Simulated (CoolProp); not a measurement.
A single-stage vapour-compression cycle with the fluid: evaporating at 247.15 K (dew point), condensing at 278.15 K (bubble point), superheat 8 K, subcooling 5 K, compressor efficiency 0.8, no pressure losses. The same conditions are run with several fluids, on thermodynamics alone (safety and materials aside).

Values from CoolProp's reference Helmholtz-energy equation of state of each fluid (R134a: Tillner-Roth 1994; R21: Platzer 1990; 1-butene: Lemmon 2005; ethane: Bücker 2006; R143a: Lemmon and Jacobsen 2000; R142b: Lemmon 2006). The equations of Platzer and Polt are older, rougher fits.

| fluid | cooling COP | pressure ratio | discharge temperature (K) | refrigerating effect (kJ/kg) | volumetric capacity (kJ/m³) |
|---|---|---|---|---|---|
| R134a | 5.82 | 3.44 | 300.4 | 189 | 961 |
| R21 | 5.87 | 4.16 | 325.3 | 236 | 242 |
| 1-butene | 5.92 | 3.52 | 300.5 | 366 | 433 |
| ethane | 5.07 | 2.24 | 305.8 | 314 | 6410 |
| R143a | 5.68 | 2.87 | 298.4 | 181 | 1960 |
| R142b | 5.90 | 3.59 | 301.9 | 207 | 485 |
